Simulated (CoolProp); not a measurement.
100 sccm (0 °C, 1 atm) of nitrogen bubbles through liquid acetone at 277.5 K and leaves saturated at a total pressure of 0.144 MPa (ideal gas phase). Each further row changes one setting.

Model: reference Helmholtz-energy equation of state, Lemmon 2006, in CoolProp. It is a short technical equation, of lower accuracy than the large ones.

| case | vapour pressure (kPa) | mole fraction of vapour | delivery (mg/min) | delivery (sccm) | change of delivery for a bath 1 K warmer (%) |
|---|---|---|---|---|---|
| as stated | 11.7 | [?] | 22.8 | 8.81 | 5.7 |
| bath temperature 282.5 K | [?] | 0.104 | 30.1 | [?] | [?] |
| total pressure 0.288 MPa | 11.7 | [?] | 10.9 | [?] | 5.4 |

Q: Complete the blanks.

A: 
- as stated, mole fraction of vapour: 0.0810
- bath temperature 282.5 K, vapour pressure (kPa): 15.0
- bath temperature 282.5 K, delivery (sccm): 11.6
- bath temperature 282.5 K, change of delivery for a bath 1 K warmer (%): 5.6
- total pressure 0.288 MPa, mole fraction of vapour: 0.0405
- total pressure 0.288 MPa, delivery (sccm): 4.22
